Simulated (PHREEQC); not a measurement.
HCl is added in steps, without added water, to 1 kg of water holding 0.077 mol/kgw HF, 0.12 mol/kgw NH4F and 0.00045 mol/kgw H4SiO4, at 84 °C. Oxygen alone is held at its pressure in air (log pO2 = -0.68). CO2 from the air is kept out. Solids allowed: SiO2(a). Others were left out.

Base run: PHREEQC, ion-association model, phreeqc.dat. Each further column changes one thing. The table gives pH.

| HCl added (mol) | base | temperature from 84 to 30 °C | NH4F from 0.12 to 0.6 mol/kgw | diluted 2-fold with water | no solid may form |
|---|---|---|---|---|---|
| 0 | 3.79 | 3.34 | (withheld) | 3.81 | 3.79 |
| 0.012 | 3.65 | 3.20 | 4.66 | (withheld) | 3.65 |
| 0.028 | 3.46 | 3.02 | 4.56 | 3.21 | 3.46 |
| 0.04 | 3.32 | (withheld) | (withheld) | 2.92 | 3.32 |
| 0.052 | 3.18 | 2.75 | 4.41 | 2.55 | 3.18 |
| 0.068 | 2.97 | 2.55 | 4.32 | 2.00 | 2.97 |
| 0.08 | 2.80 | 2.40 | 4.25 | 1.74 | 2.80 |
| 0.092 | 2.61 | 2.24 | 4.19 | 1.56 | 2.61 |
| 0.108 | 2.30 | 2.01 | 4.11 | 1.40 | 2.30 |
| 0.12 | 2.05 | 1.84 | 4.05 | 1.31 | 2.05 |
| 0.132 | 1.81 | 1.69 | 3.99 | 1.24 | 1.81 |
| 0.148 | 1.59 | 1.52 | 3.92 | 1.15 | 1.59 |
| 0.16 | 1.46 | (withheld) | (withheld) | 1.10 | 1.46 |

Task: What belongs in the gaps?

Result: 
- 0, NH4F from 0.12 to 0.6 mol/kgw: 4.76
- 0.012, diluted 2-fold with water: 3.55
- 0.04, temperature from 84 to 30 °C: 2.88
- 0.04, NH4F from 0.12 to 0.6 mol/kgw: 4.48
- 0.16, temperature from 84 to 30 °C: 1.41
- 0.16, NH4F from 0.12 to 0.6 mol/kgw: 3.86

At this temperature some constants are extrapolated from 25 °C, and those without enthalpy data are left unchanged. SiF6-2 is the database's only silicon fluoride.
